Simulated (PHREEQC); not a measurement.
Make-up at 20 °C: 0.00062 mol H3AsO3 and 7.3e-05 mol ZnSO4 per kg of water. Closed to the air; pH follows from the charge balance.

Computed with PHREEQC (ion-association model, wateq4f.dat).

```json
{
  "pH": "6.19",
  "ionic_strength": "0.000289 mol/kgw"
}
```

| species | molality | activity | log γ |
|---|---|---|---|
| H3AsO3 | 0.000619 | 0.000620 | 0.000 |
| SO4-2 | 7.20e-5 | 6.67e-5 | -0.033 |
| Zn+2 | 7.19e-5 | 6.66e-5 | -0.033 |
| ZnSO4 | 1.00e-6 | 1.00e-6 | 0.000 |
| H+ | 6.60e-7 | 6.48e-7 | -0.008 |
| H2AsO3- | 5.71e-7 | 5.60e-7 | -0.008 |
| ZnOH+ | 7.82e-8 | 7.67e-8 | -0.008 |
| OH- | 1.07e-8 | 1.05e-8 | -0.008 |
| HSO4- | 3.85e-9 | 3.77e-9 | -0.008 |
| Zn(OH)2 | 2.00e-9 | 2.00e-9 | 0.000 |

No solid was allowed to form.
